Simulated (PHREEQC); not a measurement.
PHREEQC input (ion-association model, wateq4f.dat):

```
SOLUTION 1
  temp 10
  units mol/kgw
  pH 7 charge
  F 0.22
  Ag 0.22
  N(5) 0.21
END
```

Output (species under 1e-08 mol/kgw left out):

```
Initial solution 1.

-----------------------------Solution composition------------------------------

	Elements           Molality       Moles

	Ag                2.200e-01   2.200e-01
	F                 2.200e-01   2.200e-01
	N(5)              2.100e-01   2.100e-01

----------------------------Description of solution----------------------------

                                       pH  =   2.014      Charge balance
                                       pe  =   4.000
                        Activity of water  =   0.990
                 Ionic strength (mol/kgw)  =   2.177e-01
                       Mass of water (kg)  =   1.000e+00
                 Total alkalinity (eq/kg)  =  -2.100e-01
                       Temperature (°C)  =  10.00
                  Electrical balance (eq)  =  -5.300e-14
 Percent error, 100*(Cat-|An|)/(Cat+|An|)  =  -0.00
                               Iterations  =   8
                                  Total H  = 1.112224e+02
                                  Total O  = 5.613622e+01

----------------------------Distribution of species----------------------------

                                               Log       Log       Log    mole V
   Species          Molality    Activity  Molality  Activity     Gamma  cm³/mol

   H+              1.213e-02   9.676e-03    -1.916    -2.014    -0.098      0.00
   H2O             5.551e+01   9.899e-01     1.744    -0.004     0.000     18.02
Ag            2.200e-01
   Ag+             2.056e-01   1.538e-01    -0.687    -0.813    -0.126     (0)
   AgNO3           1.038e-02   1.091e-02    -1.984    -1.962     0.022     (0)
   AgF             4.073e-03   4.282e-03    -2.390    -2.368     0.022     (0)
F             2.200e-01
   HF              1.003e-01   1.054e-01    -0.999    -0.977     0.022     (0)
   H2F2            4.646e-02   4.885e-02    -1.333    -1.311     0.022     (0)
   F-              1.338e-02   9.435e-03    -1.874    -2.025    -0.152     (0)
   HF2-            4.678e-03   3.300e-03    -2.330    -2.482    -0.152     (0)
   AgF             4.073e-03   4.282e-03    -2.390    -2.368     0.022     (0)
N(5)          2.100e-01
   NO3-            1.996e-01   1.383e-01    -0.700    -0.859    -0.159     (0)
   AgNO3           1.038e-02   1.091e-02    -1.984    -1.962     0.022     (0)

------------------------------Saturation indices-------------------------------

  Phase               SI** log IAP   log K(283 K,   1 atm)

  Ag2O            -10.59      2.40   12.98  Ag2O
  AgF:4H2O         -3.24     -2.86    0.38  AgF:4H2O
  AgMetal           9.68     -4.81  -14.49  Ag
  H2(g)           -12.03    -15.11   -3.08  H2
  H2O(g)           -1.92     -0.00    1.92  H2O
  O2(g)           -64.50    -67.27   -2.77  O2

**For a gas, SI = log10(fugacity). Fugacity = pressure * phi / 1 atm.
  For ideal gases, phi = 1.
```

This is a speciation only: nothing precipitates in the calculation. wateq4f.dat counts part of the HF as a dimer, H2F2, which phreeqc.dat doesn't know; its constant is uncertain. Away from 25 °C the constants follow the database's enthalpies or fits; those with neither stay at their 25 °C values. Rows of some solids may be left out of the saturation table. The pe isn't typed and stays at its default of 4, so the indices of metals, sulfur and redox gases mean little. Solids whose constants lack an enthalpy keep their 25 °C log K in the table.
